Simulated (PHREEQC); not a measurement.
Predominance of Ca at 25 °C: total Ca 1e-05 mol/kgw, in an inert sodium salt; pH is set by adding NaOH or an inert acid, and the ionic strength runs from 0.010 to 0.33 mol/kgw over the map. No CO2 enters from the air. The second axis is log10 of total P in mol/kgw; Ca is present as Ca, under 0.21 atm of O2. Only these solids could form: Portlandite, Hydroxyapatite.  Each point names the form that holds most of the Ca.

All values are PHREEQC results (ion-association model, wateq4f.dat), not measurements.

```
log total P | pH from 1 to 9 in steps of 0.5
  -1.2 | 1 1 1 1 1 1 1 1 1 1 1 1 3 3 3 4 4
  -1.7 | 1 1 1 1 1 1 1 1 1 1 1 1 1 3 3 2 2
  -2.2 | 1 1 1 1 1 1 1 1 1 1 1 1 1 1 1 2 2
  -2.7 | 1 1 1 1 1 1 1 1 1 1 1 1 1 1 1 2 2
  -3.2 | 1 1 1 1 1 1 1 1 1 1 1 1 1 1 1 1 2
  -3.7 | 1 1 1 1 1 1 1 1 1 1 1 1 1 1 1 1 2
  -4.2 | 1 1 1 1 1 1 1 1 1 1 1 1 1 1 1 1 1
  -4.7 | 1 1 1 1 1 1 1 1 1 1 1 1 1 1 1 1 1
  -5.2 | 1 1 1 1 1 1 1 1 1 1 1 1 1 1 1 1 1
  -5.7 | 1 1 1 1 1 1 1 1 1 1 1 1 1 1 1 1 1
  -6.2 | 1 1 1 1 1 1 1 1 1 1 1 1 1 1 1 1 1
  -6.7 | 1 1 1 1 1 1 1 1 1 1 1 1 1 1 1 1 1
  -7.2 | 1 1 1 1 1 1 1 1 1 1 1 1 1 1 1 1 1
```

Key: 1 = Ca+2, 2 = Hydroxyapatite (solid), 3 = CaHPO4 (aq), 4 = CaPO4-.

Phases and species missing from the database can't appear, and slow reactions may keep a real system off this map. H3PO4, which wateq4f.dat lacks, is added to it with the constant of phreeqc.dat.
